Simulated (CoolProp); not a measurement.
A single-stage vapour-compression cycle with the fluid: evaporating at 294.15 K (dew point), condensing at 349.15 K (bubble point), superheat 8 K, subcooling 2 K, compressor efficiency 0.9, no pressure losses. The same conditions are run with several fluids, on thermodynamics alone (safety and materials aside).

The numbers come from the reference Helmholtz-energy equation of state of each fluid (n-perfluorohexane: Gao 2022; R1234ze(E): Thol 2016; R22: Kamei 1995; R1336mzz(E): Akasaka 2023; n-hexane: Thol 2019; n-butane: Bücker 2006) in CoolProp.

| fluid | cooling COP | pressure ratio | discharge temperature (K) | refrigerating effect (kJ/kg) | volumetric capacity (kJ/m³) |
|---|---|---|---|---|---|
| n-perfluorohexane | 2.85 | 7.48 | 349.2 | 43.3 | 146 |
| R1234ze(E) | 3.23 | 4.18 | 356.5 | 98.9 | 2210 |
| R22 | 3.21 | 3.62 | 381.4 | 119 | 4500 |
| R1336mzz(E) | 3.33 | 5.14 | 349.1 | 85.2 | 996 |
| n-hexane | 3.84 | 7.49 | 349.2 | 256 | 150 |
| n-butane | 3.64 | 4.32 | 351.1 | 242 | 1280 |

The compression ends wet for: n-perfluorohexane; R1336mzz(E); n-hexane.
